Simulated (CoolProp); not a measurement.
A single-stage vapour-compression cycle with the fluid: evaporating at 283.15 K (dew point), condensing at 334.15 K (bubble point), superheat 2 K, subcooling 8 K, compressor efficiency 0.75, no pressure losses. The same conditions are run with several fluids, on thermodynamics alone (safety and materials aside).

Values from CoolProp's reference Helmholtz-energy equation of state of each fluid (R22: Kamei 1995; ammonia: Gao 2020; n-perfluorohexane: Gao 2022; sulfur dioxide: Gao 2016; hydrogen sulfide: Lemmon 2006; R1234ze(Z): Akasaka 2019).

```json
[
 {"fluid": "R22", "cooling COP": "3.28", "pressure ratio": "3.64", "discharge temperature (K)": "367.9", "refrigerating effect (kJ/kg)": "143", "volumetric capacity (kJ/m³)": "4070"},
 {"fluid": "ammonia", "cooling COP": "3.46", "pressure ratio": "4.36", "discharge temperature (K)": "424.8", "refrigerating effect (kJ/kg)": "1020", "volumetric capacity (kJ/m³)": "4920"},
 {"fluid": "n-perfluorohexane", "cooling COP": "3.00", "pressure ratio": "?", "discharge temperature (K)": "334.2", "refrigerating effect (kJ/kg)": "53.0", "volumetric capacity (kJ/m³)": "?"},
 {"fluid": "sulfur dioxide", "cooling COP": "3.55", "pressure ratio": "?", "discharge temperature (K)": "425.2", "refrigerating effect (kJ/kg)": "312", "volumetric capacity (kJ/m³)": "2040"},
 {"fluid": "hydrogen sulfide", "cooling COP": "?", "pressure ratio": "3.24", "discharge temperature (K)": "406.3", "refrigerating effect (kJ/kg)": "349", "volumetric capacity (kJ/m³)": "?"},
 {"fluid": "R1234ze(Z)", "cooling COP": "?", "pressure ratio": "5.19", "discharge temperature (K)": "?", "refrigerating effect (kJ/kg)": "?", "volumetric capacity (kJ/m³)": "833"}
]
```

Task: What belongs in the gaps?

Result: 
- n-perfluorohexane, pressure ratio: 7.91
- n-perfluorohexane, volumetric capacity (kJ/m³): 112
- sulfur dioxide, pressure ratio: 4.91
- hydrogen sulfide, cooling COP: 3.23
- hydrogen sulfide, volumetric capacity (kJ/m³): 7950
- R1234ze(Z), cooling COP: 3.56
- R1234ze(Z), discharge temperature (K): 347.3
- R1234ze(Z), refrigerating effect (kJ/kg): 161

The compression ends wet for: n-perfluorohexane.
